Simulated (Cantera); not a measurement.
Standard-state values (1 bar) from the NASA 1993 polynomials, evaluated with Cantera. Values are per mole of reaction as written; species without (g) are pure solids or liquids, kept so even where they would boil at 1 bar.

Ni₃S₄ + 3 Ni = 2 Ni₃S₂

```csv
T (K),ΔH° (kJ),ΔS° (J/K),ΔG° (kJ),log10 K
400,[?],[?],[?],[?]
450,-133.1,-12.5,-127.5,14.80
500,-133.9,-14.1,-126.8,13.25
550,[?],[?],[?],[?]
600,[?],[?],[?],[?]
```

**Question.** Fill in the missing entries.

**Answer.** 
- 400, ΔH° (kJ): -132.5
- 400, ΔS° (J/K): -11.0
- 400, ΔG° (kJ): -128.1
- 400, log10 K: 16.72
- 550, ΔH° (kJ): -134.9
- 550, ΔS° (J/K): -16.1
- 550, ΔG° (kJ): -126.0
- 550, log10 K: 11.97
- 600, ΔH° (kJ): -136.4
- 600, ΔS° (J/K): -18.7
- 600, ΔG° (kJ): -125.2
- 600, log10 K: 10.90
